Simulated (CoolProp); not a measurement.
Isopentane at 417.45 K and 0.565 MPa is throttled through a valve to 0.363 MPa with no heat exchange. Each further row changes one setting.

Model: reference Helmholtz-energy equation of state, Lemmon 2006, in CoolProp. It is a short technical equation, of lower accuracy than the large ones.

```tsv
case	temperature change (K)	final density (kg/m³)
as stated	[?]	[?]
outlet pressure 0.109 MPa	-5.0	[?]
outlet pressure 0.472 MPa	[?]	10.6
```

### Question
What belongs in the gaps?

### Answer

- as stated, temperature change (K): -2.3
- as stated, final density (kg/m³): 8.02
- outlet pressure 0.109 MPa, final density (kg/m³): 2.33
- outlet pressure 0.472 MPa, temperature change (K): -1.1
